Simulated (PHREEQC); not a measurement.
PHREEQC input (ion-association model, phreeqc.dat):

```
SOLUTION_MASTER_SPECIES
  Tma  Tma+  0  Tma  74.145  # tetramethylammonium, taken as a free cation
SOLUTION_SPECIES
  Tma+ = Tma+
    -log_k 0
    -gamma 4.0 0
SOLUTION 1
  temp 60
  units mol/kgw
  pH 7 charge
  Na 0.063
  Cl 0.00038
  Tma 0.00038
END
```

Output:

```
Initial solution 1.

-----------------------------Solution composition------------------------------

	Elements           Molality       Moles

	Cl                3.800e-04   3.800e-04
	Na                6.300e-02   6.300e-02
	Tma               3.800e-04   3.800e-04

----------------------------Description of solution----------------------------

                                       pH  =  11.709      Charge balance
                                       pe  =   4.000
    Specific Conductance (µS/cm,  60°C)  = 25400
                        Density (g/cm³)  =   0.98592
                               Volume (L)  =   1.01688
                        Activity of water  =   0.998
                 Ionic strength (mol/kgw)  =   6.338e-02
                       Mass of water (kg)  =   1.000e+00
                 Total alkalinity (eq/kg)  =   6.300e-02
                       Temperature (°C)  =  60.00
                  Electrical balance (eq)  =  -2.536e-12
 Percent error, 100*(Cat-|An|)/(Cat+|An|)  =  -0.00
                               Iterations  =   7
                                  Total H  = 1.110754e+02
                                  Total O  = 5.556922e+01

----------------------------Distribution of species----------------------------

                                               Log       Log       Log    mole V
   Species          Molality    Activity  Molality  Activity     Gamma  cm³/mol

   OH-             6.300e-02   4.934e-02    -1.201    -1.307    -0.106     -3.60
   H+              2.338e-12   1.953e-12   -11.631   -11.709    -0.078      0.00
   H2O             5.551e+01   9.978e-01     1.744    -0.001     0.000     18.32
Cl            3.800e-04
   Cl-             3.800e-04   2.990e-04    -3.420    -3.524    -0.104     18.34
H(0)          3.894e-35
   H2              1.947e-35   1.976e-35   -34.711   -34.704     0.006     28.58
Na            6.300e-02
   Na+             6.300e-02   5.038e-02    -1.201    -1.298    -0.097      0.01
   NaOH            2.450e-13   2.486e-13   -12.611   -12.605     0.006     (0)
O(0)          2.692e-13
   O2              1.346e-13   1.366e-13   -12.871   -12.865     0.006     32.38
Tma           3.800e-04
   Tma+            3.800e-04   2.999e-04    -3.420    -3.523    -0.103     (0)

------------------------------Saturation indices-------------------------------

  Phase               SI** log IAP   log K(333 K,   1 atm)

  H2(g)           -31.57    -34.70   -3.14  H2
  H2O(g)           -0.71     -0.00    0.71  H2O
  Halite           -6.42     -4.82    1.60  NaCl
  O2(g)            -9.80    -12.86   -3.06  O2

**For a gas, SI = log10(fugacity). Fugacity = pressure * phi / 1 atm.
  For ideal gases, phi = 1.
```

No solid was allowed to form. (CH3)4N+ isn't in the database: it is added as a free cation with an ion size of 4 Å. Away from 25 °C the constants follow the database's enthalpies or fits; those with neither stay at their 25 °C values. Rows of some solids may be left out of the saturation table. The pe isn't typed and stays at its default of 4, so the indices of metals, sulfur and redox gases mean little. Solids whose constants lack an enthalpy keep their 25 °C log K in the table.
